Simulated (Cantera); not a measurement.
Charge: 1 mol TiN, 0.1 mol H2O, at 1.90 mbar.

Method: chemical equilibrium by Gibbs-energy minimisation in Cantera with the NASA 1993 tables (ideal gas, pure condensed phases). Candidate condensed phases: H2O, Ti, TiN, TiO, TiO2, Ti2O3, Ti3O5, Ti4O7; 27 gas species. Mutual solubility and eutectic melting of coexisting phases are not modelled. TiN: taken at fixed stoichiometry. Kinetics and transport are ignored.

Task: Which condensed phases are stable at each of these points (T (K)): 1175, 1250, 1325, 1400, 1475, 1550, 1625, 1700, 1775, 1850?

Result: 
```tsv
T (K)	condensed phases	Ti condensed (%)
1175	TiN(s) + Ti3O5(s)	100.0
1250	TiN(s) + Ti3O5(s)	100.0
1325	TiN(s) + Ti3O5(s)	100.0
1400	TiN(s) + Ti2O3(s)	100.0
1475	TiN(s) + Ti2O3(s)	100.0
1550	TiN(s) + Ti2O3(s)	100.0
1625	TiN(s) + Ti2O3(s)	100.0
1700	TiN(s) + Ti2O3(s)	100.0
1775	TiN(s) + Ti2O3(s)	100.0
1850	TiN(s) + Ti2O3(s)	100.0
```

From 1175 K to 1325 K the condensed part is TiN(s) + Ti3O5(s). From 1400 K to 1850 K the condensed part is TiN(s) + Ti2O3(s).
